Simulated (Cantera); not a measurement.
A closed system holds: 1 mol CHF3, 0.44 mol HCl, at 3348.15 K and 1.00 bar.

These are equilibrium values from Cantera (NASA tables, ideal gas, pure condensed phases), not measurements of a reactor. Candidate condensed phases: C, C6H6, C7H8, C8H18; 118 gas species. The tables' values for CCl are old estimates; treat these amounts as uncertain. The numbers say what is thermodynamically allowed, not how fast it happens.

Base state: HF 0.443, F 0.260, Cl 0.133, CF2 0.0873, CF 0.0571, C3 0.00855, HCl 0.00371, H 0.00316 (mole fractions); condensed: C(graphite).

Task: What changes in the equilibrium state with this change: HCl from 0.44 to 2 mol?

Result: 
```csv
species,before,after
HF,0.443,0.510
Cl,0.133,0.336
F,0.260,0.0543
CF2,0.0873,0.00381
HCl,0.00371,0.0515
H,0.00316,0.0174
CF,0.0571,0.0119
CF4,0.000125,2.38e-7
CF3,0.000745,6.80e-6
"C(graphite), mol",0.434,0.746
```
